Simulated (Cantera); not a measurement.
Cantera with NASA thermochemical tables; ideal gases at 1 bar, condensed phases pure. Values are per mole of reaction as written; species without (g) are pure solids or liquids, kept so even where they would boil at 1 bar.

Problem. Between 300 and 773 K, where is each reaction favourable under standard conditions?
- 2 NO(g) + 5 Hg + 3 H2O(g) → 5 HgO + 2 NH3(g)

Solution. 
- 2 NO(g) + 5 Hg + 3 H2O(g) → 5 HgO + 2 NH3(g): ΔG° is 186 kJ at 300 K and 479 kJ at 773 K; it stays positive (K < 1). ΔH° is 16 kJ and ΔS° -599 J/K at 773 K.
